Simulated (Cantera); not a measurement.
# Reactions in the system Fe-O-S

Source: NASA polynomial tables (part measured, part estimated), evaluated in Cantera. Values are per mole of reaction as written; species without (g) are pure solids or liquids, kept so even where they would boil at 1 bar.

Fe2(SO4)3 ⇌ 3 O3(g) + 3 S + Fe2O3

```csv
T (K),ΔH° (kJ),ΔS° (J/K),ΔG° (kJ),log10 K,condensed phases
300,2183.2,593.3,2005.2,-349.13,"Fe2(SO4)3(s), S(s), Fe2O3(s)"
600,2202.5,638.5,1819.4,-158.39,"Fe2(SO4)3(s), S(l), Fe2O3(s)"
650,2204.1,640.9,1787.5,-143.64,"Fe2(SO4)3(s), S(l), Fe2O3(s)"
700,2205.2,642.6,1755.4,-130.98,"Fe2(SO4)3(s), S(l), Fe2O3(s)"
750,2206.2,644.0,1723.2,-120.01,"Fe2(SO4)3(s), S(l), Fe2O3(s)"
800,2207.3,645.4,1691.0,-110.41,"Fe2(SO4)3(s), S(l), Fe2O3(s)"
850,2208.5,646.9,1658.7,-101.93,"Fe2(SO4)3(s), S(l), Fe2O3(s)"
900,2209.9,648.5,1626.3,-94.38,"Fe2(SO4)3(s), S(l), Fe2O3(s)"
950,2211.3,650.0,1593.8,-87.63,"Fe2(SO4)3(s), S(l), Fe2O3(s)"
1000,2212.1,650.8,1561.3,-81.55,"Fe2(SO4)3(s), S(l), Fe2O3(s)"
1050,2212.1,650.8,1528.7,-76.05,"Fe2(SO4)3(s), S(l), Fe2O3(s)"
```
